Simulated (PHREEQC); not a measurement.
Solution (25 °C): 0.0022 mol Na3PO4 and 0.035 mol KI per kg of water. Closed to the air; pH follows from the charge balance.

Model: ion-association model, wateq4f.dat, run in PHREEQC.

Q: The ionic strength comes out as 0.0443 mol/kgw. What activity coefficients do KHPO4-, OH-, I-, PO4-3, NaHPO4- get?

A: KHPO4- 0.84, OH- 0.82, I- 0.83, PO4-3 0.19, NaHPO4- 0.84.

This is a speciation only: nothing precipitates in the calculation. Complexes and solids missing from the database can't appear. H3PO4, which wateq4f.dat lacks, is added to it with the constant of phreeqc.dat.
